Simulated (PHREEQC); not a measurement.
KOH is added in steps, without added water, to 1 kg of water holding 0.0045 mol MnSO4, 0.0061 mol MgSO4, 0.0026 mol NaHCO3 and 0.044 mol NaCl, at 70 °C. The system is closed to oxygen. No CO2 enters from the air. Nothing may precipitate in this run.

Base run: PHREEQC, ion-association model, wateq4f.dat. Each further column changes one thing. The table gives pH.

| KOH added (mol) | base | temperature from 70 to 90 °C | NaCl from 0.044 to 0.0044 mol/kgw | NaHCO3 left out | solids may form |
|---|---|---|---|---|---|
| 0 | 7.19 | 7.18 | 7.17 | 6.09 | 5.57 |
| 0.0006 | 7.77 | 7.68 | 7.73 | 8.65 | 5.65 |
| 0.0015 | 8.35 | 8.17 | 8.31 | 9.10 | 5.83 |
| 0.0024 | 8.79 | 8.51 | 8.78 | 9.35 | 6.32 |
| 0.003 | 9.03 | 8.69 | 9.04 | 9.48 | 8.54 |
| 0.0036 | 9.23 | 8.84 | 9.25 | 9.59 | 8.55 |
| 0.0045 | 9.46 | 9.04 | 9.49 | 9.73 | 8.57 |
| 0.0054 | 9.64 | 9.20 | 9.68 | 9.85 | 8.59 |
| 0.006 | 9.74 | 9.29 | 9.78 | 9.92 | 8.60 |

In at least one series the solution becomes supersaturated in solids that the run did not let form, among them Brucite, Rhodochrosite, Pyrochroite. At this temperature some constants are extrapolated from 25 °C, and those without enthalpy data are left unchanged. Solids allowed in the column 'solids may form': Brucite, Rhodochrosite, Pyrochroite, Nesquehonite, Halite, Mirabilite, Epsomite, Nahcolite, Natron.
